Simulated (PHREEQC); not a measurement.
Part of a PHREEQC output (ion-association model, phreeqc.dat) (species under 1e-09 mol/kgw left out):

```
Initial solution 1.

-----------------------------Solution composition------------------------------

	Elements           Molality       Moles

	N(5)              1.000e-02   1.000e-02
	Na                5.700e-02   5.700e-02
	P                 5.700e-02   5.700e-02

----------------------------Description of solution----------------------------

                                       pH  =   2.939      Charge balance
                                       pe  =   4.000
    Specific Conductance (µS/cm,  50°C)  = 7782
                        Density (g/cm³)  =   0.99314
                               Volume (L)  =   1.01442
                        Activity of water  =   0.998
                 Ionic strength (mol/kgw)  =   5.837e-02
                       Mass of water (kg)  =   1.000e+00
                 Total alkalinity (eq/kg)  =  -1.000e-02
                       Temperature (°C)  =  50.00
                  Electrical balance (eq)  =  -1.194e-10
 Percent error, 100*(Cat-|An|)/(Cat+|An|)  =  -0.00
                               Iterations  =   9
                                  Total H  = 1.111364e+02
                                  Total O  = 5.576422e+01

----------------------------Distribution of species----------------------------

                                               Log       Log       Log    mole V
   Species          Molality    Activity  Molality  Activity     Gamma  cm³/mol

   H+              1.366e-03   1.150e-03    -2.865    -2.939    -0.075      0.00
   H2O             5.551e+01   9.979e-01     1.744    -0.001     0.000     18.23
N(5)          1.000e-02
   NO3-            1.000e-02   7.869e-03    -2.000    -2.104    -0.104     31.40
Na            5.700e-02
   Na+             5.700e-02   4.607e-02    -1.244    -1.337    -0.092     -0.25
   NaHPO4-         2.669e-07   2.170e-07    -6.574    -6.664    -0.090     38.54
P             5.700e-02
   H2PO4-          4.835e-02   3.930e-02    -1.316    -1.406    -0.090     32.86
   H3PO4           8.640e-03   8.757e-03    -2.063    -2.058     0.006     48.41
   HPO4-2          5.643e-06   2.415e-06    -5.249    -5.617    -0.369      6.44
   NaHPO4-         2.669e-07   2.170e-07    -6.574    -6.664    -0.090     38.54

------------------------------Saturation indices-------------------------------

  Phase               SI** log IAP   log K(323 K,   1 atm)

  H2(g)           -13.99    -17.13   -3.14  H2
  H2O(g)           -0.92     -0.00    0.92  H2O
  O2(g)           -47.65    -50.68   -3.03  O2

**For a gas, SI = log10(fugacity). Fugacity = pressure * phi / 1 atm.
  For ideal gases, phi = 1.
```

What share of the P does its main species hold, and what mean charge does dissolved P carry?

H2PO4- holds 85 % of the P; over all its species the charge per P is -0.85.

This is a speciation only: nothing precipitates in the calculation. At this temperature some constants are extrapolated from 25 °C, and those without enthalpy data are left unchanged. Rows of some solids may be left out of the saturation table. The pe isn't typed and stays at its default of 4, so the indices of metals, sulfur and redox gases mean little. Solids whose constants lack an enthalpy keep their 25 °C log K in the table.
